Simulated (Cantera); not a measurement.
Input: 1 mol Al(CH3)3, a varied amount of O2, 14 mol N2, held at 0.728 Torr.

These are equilibrium values from Cantera (NASA tables, ideal gas, pure condensed phases), not measurements of a reactor. Candidate condensed phases: Al, AlN, Al2O3, C, C6H6, C7H8, C8H18, H2O; 148 gas species. The feed counts by its element totals alone. Mutual solubility and eutectic melting of coexisting phases are not modelled. Equilibrium is a limit: real reactors are often held back by kinetics, nucleation or transport.

What condenses at these points (T in °C, n(O2) in mol): (1525, 5); (925, 0.54); (1425, 0.31); (1525, 1.6); (1025, 1.6); (1025, 2.9); (825, 15); (625, 0.94)?


| T (°C) | n(O2) in mol | condensed phases | Al condensed (%) |
|---|---|---|---|
| 1525 | 5 | Al2O3 | 100.0 |
| 925 | 0.54 | AlN + Al2O3 + C | 100.0 |
| 1425 | 0.31 | AlN + C | 98.3 |
| 1525 | 1.6 | AlN + Al2O3 | 52.7 |
| 1025 | 1.6 | Al2O3 + C | 100.0 |
| 1025 | 2.9 | Al2O3 | 100.0 |
| 825 | 15 | Al2O3 | 100.0 |
| 625 | 0.94 | Al2O3 + C | 100.0 |
